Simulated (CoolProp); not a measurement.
The fluid at 298.15 K and 0.0608 MPa is compressed adiabatically to 0.18 MPa with isentropic efficiency 0.7. The same conditions are run with several fluids, on thermodynamics alone (safety and materials aside).

Model: reference Helmholtz-energy equation of state of each fluid (R1234ze(Z): Akasaka 2019; R1132(E): Akasaka 2024; C3F8 (R218): Lemmon 2006; sulfur dioxide: Gao 2016; chloromethane (R40): Thol 2014), in CoolProp.

Question: Rank R1234ze(Z), R1132(E), C3F8 (R218), sulfur dioxide, chloromethane (R40) by work (kJ/kg), highest first.

Answer: chloromethane (R40) (83.9), sulfur dioxide (66.4), R1132(E) (64.1), R1234ze(Z) (34.2), C3F8 (R218) (20.7)

```
fluid                final temperature (K)  final density (kg/m³)
-------------------  ---------------------  ---------------------
R1234ze(Z)                           340.1                   7.59
R1132(E)                             363.3                   3.86
C3F8 (R218)                          324.8                   12.9
sulfur dioxide                       400.7                   3.50
chloromethane (R40)                  394.7                   2.80
```
